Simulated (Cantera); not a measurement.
## Stirred combustor or abatement burner

A perfectly stirred reactor is fed with C2H6 : O2 : N2 = 1 : 6 : 30.6 (molar parts), at 17.0 bar; it is adiabatic with a 350 K inlet, and is followed from long to short residence time, starting on the burning branch (τ in s: 0.029, 0.011, 0.0045, 0.0017, 0.00068, 0.00027, 0.0001, 4.1e-05, 1.6e-05).

Model: GRI-Mech 3.0 (53 species, 325 reactions), integrated in Cantera. The pressure lies above the range GRI-Mech 3.0 was tuned for (to about 10 atm).

| τ (s) | T (K) | x C2H6 | x O2 | x CH3 | x C2H2 | x CO |
|---|---|---|---|---|---|---|
| 0.029 | 1447 | 1.45e-5 | 0.0664 | 5.49e-7 | 9.09e-6 | 0.00109 |
| 0.011 | 1427 | 4.16e-5 | 0.0677 | 1.56e-6 | 1.26e-5 | 0.00289 |
| 0.0045 | 1357 | 0.000174 | 0.0725 | 3.23e-6 | 2.31e-5 | 0.00861 |
| 0.0017 | 350 | 0.0266 | 0.160 | <1e-12 | <1e-12 | <1e-12 |
| 0.00068 | 350 | 0.0266 | 0.160 | <1e-12 | <1e-12 | <1e-12 |
| 0.00027 | 350 | 0.0266 | 0.160 | <1e-12 | <1e-12 | <1e-12 |
| 0.00010 | 350 | 0.0266 | 0.160 | <1e-12 | <1e-12 | <1e-12 |
| 4.1e-5 | 350 | 0.0266 | 0.160 | <1e-12 | <1e-12 | <1e-12 |
| 1.6e-5 | 350 | 0.0266 | 0.160 | <1e-12 | <1e-12 | <1e-12 |
x: mole fraction; the columns are a selection and need not sum to one.
